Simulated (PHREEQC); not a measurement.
Alkaline etch or developer: speciation

Dissolve 50 mmol/kgw TMAH and 15 mmol/kgw (CH3)4NCl at 25 °C. Closed to the air; pH follows from the charge balance.

Model: ion-association model, wateq4f.dat, run in PHREEQC.

Each row changes one thing in this solution. This is a speciation only: nothing precipitates in the calculation.

```tsv
case	pH	ionic strength (mol/kgw)
as made	12.60	0.0650
diluted 100-fold with water	___	0.000650
diluted 2-fold with water	12.32	0.0325
(CH3)4NCl from 0.015 to 0.0165 mol/kgw	12.60	0.0665
TMAH from 0.05 to 0.1 mol/kgw	12.88	0.115
TMAH from 0.05 to 0.01 mol/kgw	___	___
0.036 mol/kgw H3AsO3 added	12.04	0.0651
```

What belongs in the gaps?


- diluted 100-fold with water, pH: 10.69
- TMAH from 0.05 to 0.01 mol/kgw, pH: 11.93
- TMAH from 0.05 to 0.01 mol/kgw, ionic strength (mol/kgw): 0.0250

(CH3)4N+ isn't in the database: it is added as a free cation with an ion size of 4 Å.
